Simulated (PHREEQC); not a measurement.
Solution (25 °C): 0.0044 mol/kgw LiOH, 0.00046 mol/kgw H4SiO4 and 0.0033 mol/kgw (CH3)4NCl. It is in equilibrium with CO2 at log p = -3.5 (atm). Otherwise closed; pH follows from the charge balance.

Model: ion-association model, phreeqc.dat, run in PHREEQC.

Q: Give the saturation index SI = log(IAP/K) of Chalcedony (SiO2), Quartz (SiO2), SiO2(a) (SiO2), before anything precipitates. Which could form?

A: Chalcedony +0.16; Quartz +0.59; SiO2(a) -0.67. Supersaturated: Chalcedony, Quartz. (pH 8.88.)

(CH3)4N+ isn't in the database: it is added as a free cation with an ion size of 4 Å.
